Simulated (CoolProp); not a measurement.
A simple Rankine cycle with CF3OCH3 (HFE-143m): condensing at 292.15 K, boiler at 2.92 MPa, turbine inlet 406.7 K, turbine efficiency 0.65, pump efficiency 0.7, no recuperator. Each further row changes one setting.

Values from CoolProp's reference Helmholtz-energy equation of state, Akasaka 2012.

```csv
case,thermal efficiency (%),net work (kJ/kg),heat in (kJ/kg),turbine exit temperature (K),volume ratio over the turbine
as stated,10.0,27.3,274,?,6.69
condensing temperature 284.15 K,?,31.4,285,346.8,8.58
boiler pressure 2.04 MPa,?,?,287,?,4.39
turbine efficiency 0.55,?,?,274,356.7,6.79
```

Fill in the missing entries.


- as stated, turbine exit temperature (K): 352.3
- condensing temperature 284.15 K, thermal efficiency (%): 11.0
- boiler pressure 2.04 MPa, thermal efficiency (%): 8.5
- boiler pressure 2.04 MPa, net work (kJ/kg): 24.3
- boiler pressure 2.04 MPa, turbine exit temperature (K): 367.1
- turbine efficiency 0.55, thermal efficiency (%): 8.3
- turbine efficiency 0.55, net work (kJ/kg): 22.6
